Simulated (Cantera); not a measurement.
A perfectly stirred reactor is fed with 7.13 % C2H4, 19.5 % O2, 73.4 % N2, at 1.01 bar; it is adiabatic with a 400 K inlet, and is followed from long to short residence time, starting on the burning branch (τ in s: 0.024, 0.013, 0.0068, 0.0036, 0.0019, 0.001, 0.00053, 0.00028, 0.00015, 8e-05, 4.2e-05).

Model: GRI-Mech 3.0 (53 species, 325 reactions), integrated in Cantera. GRI-Mech 3.0 was tuned for natural gas; its chemistry of ethylene as a main component is partial and can be far from experiment.

### Question
Predict: blow-out, bracketed by the residence times tried; x(C2H4) at τ = 24.0 ms; x(O2) at τ = 24.0 ms; x(N2O) at τ = 24.0 ms; x(NO) at τ = 24.0 ms; x(CH2O) at τ = 24.0 ms; x(C2H4) at τ = 1.00 ms; x(O2) at τ = 1.00 ms; x(N2O) at τ = 1.00 ms; x(NO) at τ = 1.00 ms; x(CH2O) at τ = 1.00 ms.

### Answer
```json
{
  "blow_out_bracketed_by_the_residence_times_tried": "burning at 42.0 µs, the shortest tried",
  "x(C2H4) at τ = 24.0 ms": "2.69e-6",
  "x(O2) at τ = 24.0 ms": "0.00585",
  "x(N2O) at τ = 24.0 ms": "1.47e-7",
  "x(NO) at τ = 24.0 ms": "0.00163",
  "x(CH2O) at τ = 24.0 ms": "5.02e-7",
  "x(C2H4) at τ = 1.00 ms": "3.26e-5",
  "x(O2) at τ = 1.00 ms": "0.0145",
  "x(N2O) at τ = 1.00 ms": "9.85e-8",
  "x(NO) at τ = 1.00 ms": "0.000371",
  "x(CH2O) at τ = 1.00 ms": "3.99e-6"
}
```
